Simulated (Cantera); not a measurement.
Cantera run:

```python
import numpy as np
import cantera as ct

gas_names = [...]  # 118 gases of nasa_gas.yaml made of C, Cl, F, H
cond_names = """
    C(gr) C6H6(L) C7H8(L) C8H18(L),n-octa
""".split()


# ... load() reads the species with a 1 bar reference pressure and builds the phases ...
atoms = {
    'CCl4': {'C': 1, 'CL': 4},
    'F2': {'F': 2},
    'HCl': {'H': 1, 'CL': 1},
}
top_T = {'C(gr)': 4500}  # K; cautious upper limits of use, not melting points


# ... equilibrate(T, P, feed) seeds the gas with the atoms and calls Mixture.equilibrate('TP', solver="vcs", rtol=1e-11, max_steps=5000) ...
results = []
feed = {'CCl4': 1, 'F2': 0.082, 'HCl': 0.0086}  # mol
P = 133.322  # Pa
for T in [1773, 1973, 2173, 2373, 2573, 2773, 2973, 3173, 3373]:
    mix = equilibrate(T, P, feed)
    results.append((T, P, feed, dict(zip(mix.species_names, mix.species_moles))))
    x = sorted(zip(gas.X, gas.species_names), reverse=True)
    print(f"T = {T:g} K  P = {P:g} Pa  gas = {mix.phase_moles(0):.4g} mol")
    print("   x: " + "  ".join(f"{s} {v:.3e}" for v, s in x if v > 1e-06))
    print("   condensed (mol): " + ("  ".join(f"{mix.phase(i).name} {mix.phase_moles(i):.4g}"
          for i in range(1, mix.n_phases) if mix.phase_moles(i) > 1e-12) or "none"))
```

Result:

```
T = 1773 K  P = 133.322 Pa  gas = 4.009 mol
   x: CL 9.672e-01  CL2 1.617e-02  CF4 7.026e-03  F 4.085e-03  CF2 3.049e-03  HF 2.053e-03  CLF 1.326e-04  HCL 9.195e-05  CCLF3 7.837e-05  CF3 6.508e-05  CF 5.313e-06  C2CL2 2.066e-06
   condensed (mol): C(gr) 0.959
T = 1973 K  P = 133.322 Pa  gas = 4.123 mol
   x: CL 9.665e-01  F 2.077e-02  CF2 6.751e-03  CL2 2.820e-03  HF 2.039e-03  CF4 7.693e-04  CLF 1.115e-04  CF 8.421e-05  CF3 5.833e-05  HCL 4.671e-05  CCLF3 6.036e-06  C2CL2 1.552e-06
   condensed (mol): C(gr) 0.9684
T = 2173 K  P = 133.322 Pa  gas = 4.16 mol
   x: CL 9.621e-01  F 3.259e-02  CF2 2.213e-03  HF 2.003e-03  CL2 6.698e-04  CF 3.309e-04  HCL 6.359e-05  CLF 3.992e-05  CF3 3.818e-06  CF4 3.785e-06  C2CL2 1.209e-06  C3 1.041e-06
   condensed (mol): C(gr) 0.9894
T = 2373 K  P = 133.322 Pa  gas = 4.17 mol
   x: CL 9.608e-01  F 3.562e-02  HF 1.942e-03  CF 7.696e-04  CF2 4.899e-04  CL2 2.030e-04  HCL 1.081e-04  C3 4.632e-05  C 1.982e-05  CLF 1.276e-05  H 1.177e-05  C2 4.169e-06  CCL 1.411e-06
   condensed (mol): C(gr) 0.994
T = 2573 K  P = 133.322 Pa  gas = 4.179 mol
   x: CL 9.589e-01  F 3.578e-02  HF 1.777e-03  CF 1.452e-03  C3 1.123e-03  C 3.309e-04  HCL 1.704e-04  CF2 1.181e-04  H 1.105e-04  C2 1.049e-04  CL2 7.379e-05  CCL 5.955e-06  C5 4.551e-06  CLF 4.518e-06
   condensed (mol): C(gr) 0.977
T = 2773 K  P = 133.322 Pa  gas = 4.271 mol
   x: CL 9.384e-01  F 3.470e-02  C3 1.693e-02  C 3.668e-03  CF 2.403e-03  C2 1.645e-03  HF 1.235e-03  H 5.851e-04  HCL 1.916e-04  C5 1.473e-04  CF2 3.241e-05  CL2 2.977e-05  C4 2.846e-05  CCL 1.989e-05  C2H 2.149e-06  CLF 1.757e-06
   condensed (mol): C(gr) 0.7392
T = 2973 K  P = 133.322 Pa  gas = 4.581 mol
   x: CL 8.748e-01  C3 5.848e-02  F 3.283e-02  C 2.036e-02  C2 8.516e-03  CF 2.491e-03  H 1.305e-03  C5 4.746e-04  HF 4.598e-04  C4 1.269e-04  HCL 1.058e-04  CCL 3.705e-05  CL2 1.223e-05  CF2 6.895e-06  C2H 5.971e-06
   condensed (mol): none
T = 3173 K  P = 133.322 Pa  gas = 4.71 mol
   x: CL 8.509e-01  C 5.674e-02  C3 4.170e-02  F 3.300e-02  C2 1.391e-02  CF 1.686e-03  H 1.653e-03  HF 1.281e-04  C5 1.244e-04  C4 7.098e-05  CCL 4.104e-05  HCL 4.081e-05  CL2 6.012e-06  C2H 3.559e-06  CF2 1.234e-06
   condensed (mol): none
T = 3373 K  P = 133.322 Pa  gas = 4.922 mol
   x: CL 8.143e-01  C 1.174e-01  F 3.231e-02  C3 1.817e-02  C2 1.505e-02  H 1.698e-03  CF 9.751e-04  CCL 3.685e-05  HF 3.370e-05  C4 2.106e-05  C5 1.581e-05  HCL 1.439e-05  CL2 3.090e-06  C2H 1.321e-06
   condensed (mol): none
```

Method: chemical equilibrium by Gibbs-energy minimisation in Cantera with the NASA 1993 tables (ideal gas, pure condensed phases). The tables' values for CCl are old estimates; treat these amounts as uncertain. Gases not in the tables: C2F6 and larger saturated fluorocarbons.
